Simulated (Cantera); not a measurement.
A closed system holds: 1 mol SF6, 1.6 mol H2O, 0.083 mol H2, at 850 K and 270000 Pa.

Equilibrium computed with Cantera from the NASA thermochemical tables; the gas is ideal and each condensed phase is pure. Candidate condensed phases: H2O, H2SO4, S; 43 gas species. The tables' values for SOF2 are old estimates; treat these amounts as uncertain. Rates play no part.

Base state: HF 0.771, SO2F2 0.178, SF6 0.0325, SOF2 0.0112, SF4 0.00772, H2F2 0.000118, SO2 0.000101 (mole fractions); condensed: gas only.

Task: What changes in the equilibrium state with this change: temperature from 850 K to 1250 K?

Result: 
```csv
species,before,after
HF,0.771,0.771
SO2F2,0.178,0.179
SF6,0.0325,0.0312
SOF2,0.0112,0.00850
SF4,0.00772,0.0103
F,<1e-9,4.24e-5
SF5,3.99e-7,2.08e-5
SF3,4.59e-6,2.84e-5
H2F2,0.000118,3.18e-5
SO2,0.000101,0.000162
```
The tables' values for SOF2, SF3, SF5 are old estimates; treat these amounts as uncertain.
